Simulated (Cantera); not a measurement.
Input (Python, Cantera):

```python
import numpy as np
import cantera as ct

gas = ct.Solution("gri30.yaml")
gas.TPX = 300, 500000, {'C2H4': 1, 'O2': 3.26, 'N2': 12.3}
inlet = ct.Reservoir(gas, clone=True)
gas.equilibrate("HP")  # start burning
reactor = ct.IdealGasConstPressureReactor(gas, energy="on", clone=False)
exhaust = ct.Reservoir(gas, clone=True)
tau = [0.027, 0.015, 0.0088, 0.005, 0.0029, 0.0016, 0.00093, 0.00053, 0.0003, 0.00017, 9.9e-05, 5.6e-05][0]
for a, b in ((inlet, reactor), (reactor, exhaust)):
    ct.MassFlowController(a, b, mdot=lambda t: reactor.mass / tau)
net = ct.ReactorNet([reactor])
show = ['C2H4', 'O2', 'N2O', 'HCN', 'HO2', 'C2H6', 'H2O']

rows = []
print(f"{'tau/s':>10s}{'T/K':>9s}" + "".join(f"{s:>11s}" for s in show))
for tau in [0.027, 0.015, 0.0088, 0.005, 0.0029, 0.0016, 0.00093, 0.00053, 0.0003, 0.00017, 9.9e-05, 5.6e-05]:
    net.initial_time = 0.0
    net.advance(30 * tau)
    before = gas.X
    net.advance(40 * tau)
    drift = np.max(np.abs(gas.X - before) / (gas.X + 1e-9))
    rows.append([gas.T, *gas[show].X, drift])
    print(f"{tau:10.3e}{gas.T:9.1f}" + "".join(f"{x:11.3e}" for x in gas[show].X))
```

Output:

```
     tau/s      T/K       C2H4         O2        N2O        HCN        HO2       C2H6        H2O
 2.700e-02   2345.8  1.298e-06  1.750e-02  6.467e-07  2.873e-07  2.476e-06  5.490e-13  1.170e-01
 1.500e-02   2342.4  2.243e-06  1.798e-02  6.684e-07  3.830e-07  2.606e-06  1.111e-12  1.168e-01
 8.800e-03   2336.8  3.626e-06  1.851e-02  6.912e-07  4.744e-07  2.783e-06  2.194e-12  1.165e-01
 5.000e-03   2327.1  5.901e-06  1.920e-02  7.207e-07  5.680e-07  3.075e-06  4.690e-12  1.161e-01
 2.900e-03   2313.0  9.200e-06  2.007e-02  7.522e-07  6.467e-07  3.525e-06  9.991e-12  1.155e-01
 1.600e-03   2291.5  1.453e-05  2.127e-02  7.825e-07  7.159e-07  4.318e-06  2.308e-11  1.145e-01
 9.300e-04   2265.9  2.163e-05  2.263e-02  7.977e-07  7.705e-07  5.454e-06  4.967e-11  1.134e-01
 5.300e-04   2233.2  3.233e-05  2.431e-02  7.954e-07  8.348e-07  7.226e-06  1.105e-10  1.120e-01
 3.000e-04   2193.8  4.855e-05  2.628e-02  7.750e-07  9.275e-07  9.871e-06  2.525e-10  1.104e-01
 1.700e-04   2148.1  7.370e-05  2.855e-02  7.414e-07  1.065e-06  1.367e-05  5.991e-10  1.085e-01
 9.900e-05   2098.6  1.121e-04  3.106e-02  7.022e-07  1.253e-06  1.877e-05  1.449e-09  1.066e-01
 5.600e-05   2039.2  1.816e-04  3.428e-02  6.565e-07  1.526e-06  2.646e-05  4.064e-09  1.045e-01
```

Detailed kinetics in Cantera: GRI-Mech 3.0 (53 species, 325 reactions). GRI-Mech 3.0 was tuned for natural gas; its chemistry of ethylene as a main component is partial and can be far from experiment.
